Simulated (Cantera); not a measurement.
A Cantera script and what it prints.

```python
import numpy as np
import cantera as ct

gas_names = """
    C CF CF2 CF3 CF4 CH CHF3 CH2 CH2F2 CH3 CH3F CH4 C2 C2F2 C2F4 C2H C2HF C2H2,acetylene C2H2,vinylidene
    C2H3,vinyl C2H4 C2H5 C2H6 C3 C3H3,propargyl C3H4,allene C3H4,propyne C3H4,cyclo- C3H5,allyl
    C3H6,propylene C3H6,cyclo- C3H7,n-propyl C3H7,i-propyl C3H8 C4 C4H2 C4H4,1,3-cyclo- C4H6,butadiene
    C4H6,2-butyne C4H6,cyclo- C4H8,1-butene C4H8,cis2-buten C4H8,tr2-butene C4H8,isobutene C4H8,cyclo-
    C4H9,n-butyl C4H9,i-butyl C4H9,s-butyl C4H9,t-butyl C4H10,isobutane C4H10,n-butane C5 C5H6,1,3cyclo-
    C5H8,cyclo- C5H10,1-pentene C5H10,cyclo- C5H11,pentyl C5H11,t-pentyl C5H12,n-pentane C5H12,i-pentane
    CH3C(CH3)2CH3 C6H2 C6H5,phenyl C6H6 C6H10,cyclo- C6H12,1-hexene C6H12,cyclo- C6H13,n-hexyl
    C7H7,benzyl C7H8 C7H14,1-heptene C7H15,n-heptyl C7H16,n-heptane C8H8,styrene C8H10,ethylbenz
    C8H16,1-octene C8H17,n-octyl C8H18,isooctane C8H18,n-octane C9H19,n-nonyl C10H8,naphthale
    C10H21,n-decyl C12H9,o-bipheny C12H10,bipheny F F2 H HF H2 H2F2 H3F3 H4F4 H5F5 H6F6 H7F7 Si SiC SiC2
    SiC4H12 SiF SiF2 SiF3 SiF4 SiH SiHF3 SiH2 SiH2F2 SiH3 SiH3F SiH4 Si2 Si2C Si3
""".split()
cond_names = """
    C(gr) C6H6(L) C7H8(L) C8H18(L),n-octa Si(cr) Si(L) SiC(b)
""".split()


def load(file, names, dense=False):
    # The tables refer to 1 bar. Condensed volumes are neglected.
    table = {s.name: s for s in ct.Species.list_from_file(file)}
    out = []
    for n in names:
        d = dict(table[n].input_data)
        d["thermo"] = dict(d["thermo"], **{"reference-pressure": 1e5})
        if dense:
            d["equation-of-state"] = {"model": "constant-volume", "density": "1e6 g/cm^3"}
        out.append(ct.Species.from_dict(d))
    return out


gas = ct.Solution(thermo="ideal-gas", species=load("nasa_gas.yaml", gas_names))
cond = {s.name: ct.Solution(thermo="fixed-stoichiometry", species=[s], name=s.name)
        for s in load("nasa_condensed.yaml", cond_names, dense=True)}
atoms = {
    'CH2F2': {'C': 1, 'H': 2, 'F': 2},
    'Si': {'Si': 1},
    'H2': {'H': 2},
}
top_T = {'C(gr)': 4500, 'SiC(b)': 3050}  # K; cautious upper limits of use, not melting points


def equilibrate(T, P, feed):
    n = {}
    for name, mol in feed.items():
        for a, k in atoms[name].items():
            n[a] = n.get(a, 0.0) + k * mol
    gas.TPX = T, P, n
    mass = sum(n.values()) * gas.mean_molecular_weight
    gas.equilibrate("TP")
    valid = [c for c in cond.values() if c.min_temp <= T <= top_T.get(c.name, c.max_temp)]
    mix = ct.Mixture([(gas, mass / gas.mean_molecular_weight)] + [(c, 0.0) for c in valid])
    mix.T, mix.P = T, P
    mix.equilibrate("TP", solver="vcs", rtol=1e-11, max_steps=5000)
    return mix


results = []
feed = {'CH2F2': 1, 'Si': 0.014, 'H2': 6.7}  # mol
T = 1825  # K
P = 22000  # Pa
mix = equilibrate(T, P, feed)
results.append((T, P, feed, dict(zip(mix.species_names, mix.species_moles))))
x = sorted(zip(gas.X, gas.species_names), reverse=True)
print(f"T = {T:g} K  P = {P:g} Pa  gas = {mix.phase_moles(0):.4g} mol")
print("   x: " + "  ".join(f"{s} {v:.3e}" for v, s in x if v > 0.0001))
print("   condensed (mol): " + ("  ".join(f"{mix.phase(i).name} {mix.phase_moles(i):.4g}"
      for i in range(1, mix.n_phases) if mix.phase_moles(i) > 1e-12) or "none"))
```

It prints:

```
T = 1825 K  P = 22000 Pa  gas = 8.689 mol
   x: H2 7.734e-01  HF 2.239e-01  SiF4 1.454e-03  H 8.257e-04  C2H2,acetylene 1.661e-04  SiF3 1.362e-04
   condensed (mol): C(gr) 0.9963
```

Method: chemical equilibrium by Gibbs-energy minimisation in Cantera with the NASA 1993 tables (ideal gas, pure condensed phases). The tables' values for SiF3 are old estimates; treat these amounts as uncertain.
